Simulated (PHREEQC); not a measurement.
PHREEQC input (ion-association model, phreeqc.dat):

```
SOLUTION 1
  temp 85
  units mmol/kgw
  pH 7 charge
  P 1.1
  N(-3) 70
END
```

Output (species under 1e-12 mol/kgw left out):

```
Initial solution 1.

-----------------------------Solution composition------------------------------

	Elements           Molality       Moles

	N(-3)             7.000e-02   7.000e-02
	P                 1.100e-03   1.100e-03

----------------------------Description of solution----------------------------

                                       pH  =   9.157      Charge balance
                                       pe  =   4.000
    Specific Conductance (µS/cm,  85°C)  = 1030
                        Density (g/cm³)  =   0.96830
                               Volume (L)  =   1.03409
                        Activity of water  =   0.999
                 Ionic strength (mol/kgw)  =   3.789e-03
                       Mass of water (kg)  =   1.000e+00
                 Total alkalinity (eq/kg)  =   6.890e-02
                       Temperature (°C)  =  85.00
                  Electrical balance (eq)  =  -3.228e-15
 Percent error, 100*(Cat-|An|)/(Cat+|An|)  =  -0.00
                               Iterations  =   8
                                  Total H  = 1.112267e+02
                                  Total O  = 5.551111e+01

----------------------------Distribution of species----------------------------

                                               Log       Log       Log    mole V
   Species          Molality    Activity  Molality  Activity     Gamma  cm³/mol

   OH-             4.953e-04   4.589e-04    -3.305    -3.338    -0.033     -4.86
   H+              7.468e-10   6.970e-10    -9.127    -9.157    -0.030      0.00
   H2O             5.551e+01   9.988e-01     1.744    -0.001     0.000     18.60
N(-3)         7.000e-02
   NH3             6.731e-02   6.737e-02    -1.172    -1.172     0.000     24.17
   NH4+            2.691e-03   2.489e-03    -2.570    -2.604    -0.034     17.79
P             1.100e-03
   HPO4-2          1.090e-03   8.100e-04    -2.963    -3.092    -0.129      2.30
   H2PO4-          7.398e-06   6.873e-06    -5.131    -5.163    -0.032     31.13
   PO4-3           2.807e-06   1.421e-06    -5.552    -5.847    -0.296    -31.64
   H3PO4           1.278e-12   1.279e-12   -11.893   -11.893     0.000     49.16

------------------------------Saturation indices-------------------------------

  Phase               SI** log IAP   log K(358 K,   1 atm)

  H2(g)           -26.56    -29.68   -3.12  H2
  H2O(g)           -0.25     -0.00    0.25  H2O
  NH3(g)           -1.96     -1.17    0.79  NH3
  O2(g)           -13.79    -16.90   -3.11  O2

**For a gas, SI = log10(fugacity). Fugacity = pressure * phi / 1 atm.
  For ideal gases, phi = 1.
```

This is a speciation only: nothing precipitates in the calculation. Away from 25 °C the constants follow the database's enthalpies or fits; those with neither stay at their 25 °C values. Rows of some solids may be left out of the saturation table. The pe isn't typed and stays at its default of 4, so the indices of metals, sulfur and redox gases mean little. Solids whose constants lack an enthalpy keep their 25 °C log K in the table.
